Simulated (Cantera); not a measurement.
Reactions in the system B-N-O

Standard-state values (1 bar) from the NASA 1993 polynomials, evaluated with Cantera. Values are per mole of reaction as written; species without (g) are pure solids or liquids, kept so even where they would boil at 1 bar.

2 B + 3 NO2(g) = 3 NO(g) + B2O3(g)

```csv
T (K),ΔH° (kJ),ΔS° (J/K),ΔG° (kJ),log10 K
1700,-675.0,179.7,-980.6,30.13
1750,-675.9,179.2,-989.6,29.54
1800,-676.7,178.8,-998.5,28.98
1850,-677.6,178.3,-1007.4,28.44
1900,-678.5,177.8,-1016.3,27.94
```
